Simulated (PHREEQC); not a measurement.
Part of a PHREEQC output (ion-association model, wateq4f.dat) (species under 1e-09 mol/kgw left out):

```
Initial solution 1.

-----------------------------Solution composition------------------------------

	Elements           Molality       Moles

	C(4)              4.000e-03   4.000e-03
	K                 8.000e-03   8.000e-03
	N(-3)             3.500e-03   3.500e-03
	Na                1.200e-04   1.200e-04
	Si                6.000e-05   6.000e-05

----------------------------Description of solution----------------------------

                                       pH  =  10.457      Charge balance
                                       pe  =   4.000
                        Activity of water  =   1.000
                 Ionic strength (mol/kgw)  =   1.103e-02
                       Mass of water (kg)  =   1.000e+00
                 Total alkalinity (eq/kg)  =   1.162e-02
                       Total CO2 (mol/kg)  =   4.000e-03
                       Temperature (°C)  =  45.00
                  Electrical balance (eq)  =   2.461e-16
 Percent error, 100*(Cat-|An|)/(Cat+|An|)  =   0.00
                               Iterations  =   7
                                  Total H  = 1.110256e+02
                                  Total O  = 5.551972e+01

----------------------------Distribution of species----------------------------

                                               Log       Log       Log    mole V
   Species          Molality    Activity  Molality  Activity     Gamma  cm³/mol

   OH-             1.262e-03   1.126e-03    -2.899    -2.949    -0.050     (0)
   H2O             5.551e+01   9.997e-01     1.744    -0.000     0.000     18.19
C(4)          4.000e-03
   CO3-2           2.857e-03   1.857e-03    -2.544    -2.731    -0.187     (0)
   HCO3-           1.133e-03   1.017e-03    -2.946    -2.993    -0.047     (0)
   NaCO3-          9.778e-06   8.779e-06    -5.010    -5.057    -0.047     (0)
   CO2             6.896e-08   6.913e-08    -7.161    -7.160     0.001     (0)
   NaHCO3          5.628e-08   5.643e-08    -7.250    -7.249     0.001     (0)
K             8.000e-03
   K+              8.000e-03   7.140e-03    -2.097    -2.146    -0.049     (0)
N(-3)         3.500e-03
   NH3             3.437e-03   3.437e-03    -2.464    -2.464     0.000     (0)
   NH4+            6.285e-05   5.620e-05    -4.202    -4.250    -0.049     (0)
Na            1.200e-04
   Na+             1.102e-04   9.865e-05    -3.958    -4.006    -0.048     (0)
   NaCO3-          9.778e-06   8.779e-06    -5.010    -5.057    -0.047     (0)
   NaHCO3          5.628e-08   5.643e-08    -7.250    -7.249     0.001     (0)
Si            6.000e-05
   H3SiO4-         5.344e-05   4.776e-05    -4.272    -4.321    -0.049     (0)
   H4SiO4          6.104e-06   6.119e-06    -5.214    -5.213     0.001     (0)
   H2SiO4-2        4.556e-07   2.961e-07    -6.341    -6.529    -0.187     (0)

------------------------------Saturation indices-------------------------------

  Phase               SI** log IAP   log K(318 K,   1 atm)

  Chalcedony       -1.88     -5.21   -3.33  SiO2
  CO2(g)           -5.49     -7.16   -1.67  CO2
  Cristobalite     -1.88     -5.21   -3.33  SiO2
  H2(g)           -28.91    -32.15   -3.23  H2
  H2O(g)           -1.03     -0.00    1.03  H2O
  Nahcolite        -6.62     -7.00   -0.38  NaHCO3
  Natron          -10.16    -10.74   -0.59  Na2CO3:10H2O
  NH3(g)           -3.86     -2.46    1.39  NH3
  O2(g)           -19.03    -22.04   -3.01  O2
  Quartz           -1.51     -5.21   -3.70  SiO2
  Silicagel        -2.40     -5.21   -2.81  SiO2
  SiO2(a)          -2.66     -5.21   -2.56  SiO2
  Thermonatrite   -10.74    -10.74   -0.00  Na2CO3:H2O
  Trona           -16.12    -17.74   -1.62  NaHCO3:Na2CO3:2H2O

**For a gas, SI = log10(fugacity). Fugacity = pressure * phi / 1 atm.
  For ideal gases, phi = 1.
```

Problem. What share of the C does its main species hold, and what mean charge does dissolved C carry?

Solution. CO3-2 holds 71 % of the C; over all its species the charge per C is -1.71.

This is a speciation only: nothing precipitates in the calculation. Constants without temperature data keep their 25 °C values here. Rows of some solids may be left out of the saturation table. The pe isn't typed and stays at its default of 4, so the indices of metals, sulfur and redox gases mean little. Solids whose constants lack an enthalpy keep their 25 °C log K in the table.
